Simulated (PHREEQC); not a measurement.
Part of a PHREEQC output (ion-association model, phreeqc.dat) (species under 1e-09 mol/kgw left out):

```
Initial solution 1.

-----------------------------Solution composition------------------------------

	Elements           Molality       Moles

	Cl                1.700e-03   1.700e-03
	K                 1.700e-03   1.700e-03
	N(-3)             2.600e-02   2.600e-02
	Na                3.600e-02   3.600e-02
	P                 3.600e-02   3.600e-02

----------------------------Description of solution----------------------------

                                       pH  =   7.307      Charge balance
                                       pe  =   4.000
    Specific Conductance (µS/cm,  20°C)  = 4830
                        Density (g/cm³)  =   1.00205
                               Volume (L)  =   1.00283
                        Activity of water  =   0.998
                 Ionic strength (mol/kgw)  =   8.797e-02
                       Mass of water (kg)  =   1.000e+00
                 Total alkalinity (eq/kg)  =   2.600e-02
                       Temperature (°C)  =  20.00
                  Electrical balance (eq)  =   4.008e-15
 Percent error, 100*(Cat-|An|)/(Cat+|An|)  =   0.00
                               Iterations  =   9
                                  Total H  = 1.111624e+02
                                  Total O  = 5.565022e+01

----------------------------Distribution of species----------------------------

                                               Log       Log       Log    mole V
   Species          Molality    Activity  Molality  Activity     Gamma  cm³/mol

   OH-             1.795e-07   1.387e-07    -6.746    -6.858    -0.112     -4.00
   H+              5.923e-08   4.926e-08    -7.227    -7.307    -0.080      0.00
   H2O             5.551e+01   9.983e-01     1.744    -0.001     0.000     18.05
Cl            1.700e-03
   Cl-             1.700e-03   1.321e-03    -2.770    -2.879    -0.109     18.14
K             1.700e-03
   K+              1.669e-03   1.293e-03    -2.778    -2.888    -0.111      9.05
   KHPO4-          3.137e-05   2.501e-05    -4.503    -4.602    -0.098     38.82
N(-3)         2.600e-02
   NH4+            2.585e-02   1.957e-02    -1.588    -1.708    -0.121     17.99
   NH3             1.549e-04   1.581e-04    -3.810    -3.801     0.009     24.19
Na            3.600e-02
   Na+             3.532e-02   2.804e-02    -1.452    -1.552    -0.100     -1.39
   NaHPO4-         6.802e-04   5.423e-04    -3.167    -3.266    -0.098     39.53
P             3.600e-02
   HPO4-2          2.513e-02   9.918e-03    -1.600    -2.004    -0.404      7.81
   H2PO4-          1.016e-02   8.097e-03    -1.993    -2.092    -0.098     33.65
   NaHPO4-         6.802e-04   5.423e-04    -3.167    -3.266    -0.098     39.53
   KHPO4-          3.137e-05   2.501e-05    -4.503    -4.602    -0.098     38.82
   PO4-3           7.689e-07   8.199e-08    -6.114    -7.086    -0.972    -20.74
   H3PO4           5.417e-08   5.527e-08    -7.266    -7.257     0.009     47.12

------------------------------Saturation indices-------------------------------

  Phase               SI** log IAP   log K(293 K,   1 atm)

  H2(g)           -22.65    -25.74   -3.09  H2
  H2O(g)           -1.63     -0.00    1.63  H2O
  Halite           -6.00     -4.43    1.57  NaCl
  NH3(g)           -5.70     -3.80    1.90  NH3
  O2(g)           -39.68    -42.54   -2.85  O2
  Sylvite          -6.64     -5.77    0.87  KCl

**For a gas, SI = log10(fugacity). Fugacity = pressure * phi / 1 atm.
  For ideal gases, phi = 1.
```

What share of the P does its main species hold, and what mean charge does dissolved P carry?

HPO4-2 holds 70 % of the P; over all its species the charge per P is -1.70.

Precipitation was switched off in this run. Species that the database lacks are ignored. Rows of some solids may be left out of the saturation table. The pe isn't typed and stays at its default of 4, so the indices of metals, sulfur and redox gases mean little.
